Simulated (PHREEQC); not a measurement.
PHREEQC input (ion-association model, phreeqc.dat):

```
SOLUTION 1
  temp 20
  units mmol/kgw
  pH 7 charge
  N(5) 110
  Cu(2) 49
  Cl 0.165
  Fe(3) 0.055
  C(4) 1 CO2(g) -3.5
END
```

Output (species under 1e-08 mol/kgw left out):

```
Initial solution 1.

-----------------------------Solution composition------------------------------

	Elements           Molality       Moles

	C(4)              1.195e-05   1.195e-05  Equilibrium with CO2(g)
	Cl                1.650e-04   1.650e-04
	Cu(2)             4.900e-02   4.900e-02
	Fe(3)             5.500e-05   5.500e-05
	N(5)              1.100e-01   1.100e-01

----------------------------Description of solution----------------------------

                                       pH  =   2.013      Charge balance
                                       pe  =   4.000
    Specific Conductance (µS/cm,  20°C)  = 11745
                        Density (g/cm³)  =   1.00617
                               Volume (L)  =   1.00377
                        Activity of water  =   0.997
                 Ionic strength (mol/kgw)  =   1.593e-01
                       Mass of water (kg)  =   1.000e+00
                 Total alkalinity (eq/kg)  =  -1.211e-02
                       Total CO2 (mol/kg)  =   1.195e-05
                       Temperature (°C)  =  20.00
                  Electrical balance (eq)  =  -3.775e-17
 Percent error, 100*(Cat-|An|)/(Cat+|An|)  =  -0.00
                               Iterations  =  13
                                  Total H  = 1.110245e+02
                                  Total O  = 5.583625e+01

----------------------------Distribution of species----------------------------

                                               Log       Log       Log    mole V
   Species          Molality    Activity  Molality  Activity     Gamma  cm³/mol

   H+              1.201e-02   9.701e-03    -1.920    -2.013    -0.093      0.00
   H2O             5.551e+01   9.971e-01     1.744    -0.001     0.000     18.05
C(4)          1.195e-05
   CO2             1.194e-05   1.239e-05    -4.923    -4.907     0.016     34.19
Cl            1.650e-04
   Cl-             1.592e-04   1.169e-04    -3.798    -3.932    -0.134     18.23
   CuCl+           5.753e-06   4.240e-06    -5.240    -5.373    -0.133      2.43
   FeCl+2          6.067e-08   1.972e-08    -7.217    -7.705    -0.488     (0)
Cu(2)         4.900e-02
   Cu+2            4.899e-02   1.729e-02    -1.310    -1.762    -0.452    -25.82
   CuCl+           5.753e-06   4.240e-06    -5.240    -5.373    -0.133      2.43
   CuOH+           2.411e-08   1.777e-08    -7.618    -7.750    -0.133     (0)
Fe(3)         5.500e-05
   Fe+3            4.483e-05   6.563e-06    -4.348    -5.183    -0.834     (0)
   FeOH+2          9.935e-06   3.228e-06    -5.003    -5.491    -0.488     (0)
   Fe(OH)2+        1.190e-07   9.060e-08    -6.925    -7.043    -0.118     (0)
   FeCl+2          6.067e-08   1.972e-08    -7.217    -7.705    -0.488     (0)
   Fe2(OH)2+4      2.890e-08   3.461e-10    -7.539    -9.461    -1.922     (0)
N(5)          1.100e-01
   NO3-            1.100e-01   7.878e-02    -0.959    -1.104    -0.145     29.33

------------------------------Saturation indices-------------------------------

  Phase               SI** log IAP   log K(293 K,   1 atm)

  CO2(g)           -3.50     -4.91   -1.41  CO2	 Pressure   0.0 atm, phi 1.000
  Fe(OH)3(a)       -4.04      0.85    4.89  Fe(OH)3
  Goethite          1.67      0.85   -0.82  FeOOH
  H2(g)           -12.07    -15.15   -3.09  H2
  H2O(g)           -1.63     -0.00    1.63  H2O
  Hematite          5.33      1.71   -3.62  Fe2O3
  O2(g)           -60.86    -63.71   -2.85  O2

**For a gas, SI = log10(fugacity). Fugacity = pressure * phi / 1 atm.
  For ideal gases, phi = 1.
```

No solid was allowed to form. The solution is supersaturated, for example in Hematite (slow to form), Goethite (slow to form), so a real one may precipitate; this is no full list. Rows of some solids may be left out of the saturation table. The pe isn't typed and stays at its default of 4, so the indices of metals, sulfur and redox gases mean little.
